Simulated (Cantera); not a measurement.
Cantera with NASA thermochemical tables; ideal gases at 1 bar, condensed phases pure. Values are per mole of reaction as written; species without (g) are pure solids or liquids, kept so even where they would boil at 1 bar.

Q: Between 1948 and 2248 K, where is each reaction favourable under standard conditions?
- 3 Cl2(g) + 2 BN ⇌ N2(g) + 2 BCl3(g)
- N(g) + B ⇌ BN

A: 
- 3 Cl2(g) + 2 BN ⇌ N2(g) + 2 BCl3(g): ΔG° is -448 kJ at 1948 K and -468 kJ at 2248 K; it stays negative (K > 1). ΔH° is -319 kJ and ΔS° 66 J/K at 2248 K.
- N(g) + B ⇌ BN: ΔG° is -430 kJ at 1948 K and -384 kJ at 2248 K; it stays negative (K > 1). ΔH° is -728 kJ and ΔS° -153 J/K at 2248 K.
